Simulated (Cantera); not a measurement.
An adiabatic, constant-volume homogeneous reactor starts with C₂H₄ : O₂ : N₂ = 1 : 5.08 : 19.1 (molar parts), equivalence ratio 0.59, at 1250 K and 10.0 bar. Integrator tolerance rtol = 1e-08.

Cantera simulation using GRI-Mech 3.0 (53 species, 325 reactions); the numbers are that mechanism's predictions, not measurements. GRI-Mech 3.0 was tuned for natural gas; its chemistry of ethylene as a main component is partial and can be far from experiment.

Task: What does this change do: pressure from 10.0 bar to 5.00 bar?

Result: 
| quantity | before | after |
|---|---|---|
| time of steepest temperature rise | 0.297 ms | 0.208 ms |
| temperature at 7.00 s | 2757 K | 2730 K |
| equilibrium temperature | 2757 K | 2730 K |
| x(C₂H₄) at 7.00 s | <1e-12 (gas-phase equilibrium <1e-12) | <1e-12 (gas-phase equilibrium <1e-12) |
| x(O₂) at 7.00 s | 0.0726 (gas-phase equilibrium 0.0726) | 0.0732 (gas-phase equilibrium 0.0732) |
| x(CH₂) at 7.00 s | <1e-12 (gas-phase equilibrium <1e-12) | <1e-12 (gas-phase equilibrium <1e-12) |
| x(C₂H₆) at 7.00 s | <1e-12 (gas-phase equilibrium <1e-12) | <1e-12 (gas-phase equilibrium <1e-12) |
| x(C₂H) at 7.00 s | <1e-12 (gas-phase equilibrium <1e-12) | <1e-12 (gas-phase equilibrium <1e-12) |

Task: What does this change do: pressure from 10.0 bar to 1.00 bar?

Result: 
```
quantity                                                          before                                  after
---------------------------------  -------------------------------------  -------------------------------------
time of steepest temperature rise                               0.297 ms                               0.179 ms
temperature at 7.00 s                                             2757 K                                 2656 K
equilibrium temperature                                           2757 K                                 2656 K
x(C₂H₄) at 7.00 s                  <1e-12 (gas-phase equilibrium <1e-12)  <1e-12 (gas-phase equilibrium <1e-12)
x(O₂) at 7.00 s                    0.0726 (gas-phase equilibrium 0.0726)  0.0749 (gas-phase equilibrium 0.0749)
x(CH₂) at 7.00 s                   <1e-12 (gas-phase equilibrium <1e-12)  <1e-12 (gas-phase equilibrium <1e-12)
x(C₂H₆) at 7.00 s                  <1e-12 (gas-phase equilibrium <1e-12)  <1e-12 (gas-phase equilibrium <1e-12)
x(C₂H) at 7.00 s                   <1e-12 (gas-phase equilibrium <1e-12)  <1e-12 (gas-phase equilibrium <1e-12)
```
